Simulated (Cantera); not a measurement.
Predominance diagram of Sr at 1800 K against the partial pressures of O2 and F2 (log10, bar). Standard-state values (1 bar) from the NASA 1993 polynomials, evaluated with Cantera. Candidates: Sr(l), SrF2(l), SrO(s). Only these pure phases compete in this equilibrium. Not in the tables: the peroxide, oxide halides.

```
log p(F2) \ log p(O2)
        columns: -23, -21.6, -20.3, -18.9, -17.6, -16.2, -14.9, -13.5, -12.2, -10.8, -9.5, -8.1, -6.8, -5.4, -4.1, -2.7, -1.4, 0
      1  A A A A A A A A A A A A A A A A A A
   -1.9  B B B B B B B B B B B B B B B B B B
   -4.8  B B B B B B B B B B B B B B B B B B
   -7.7  B B B B B B B B B B B B B B B B B B
  -10.6  B B B B B B B B B B B B B B B B B B
  -13.4  B B B B B B B B B B B B B B B B B B
  -16.3  B B B B B B B B B B B B B B B C C C
  -19.2  B B B B B B B B B B B C C C C C C C
  -22.1  B B B B B B B C C C C C C C C C C C
    -25  B B B C C C C C C C C C C C C C C C
```

A: out of reach (another gas would pass 10 bar, or a non-metal would condense); B: SrF2(l); C: SrO(s).
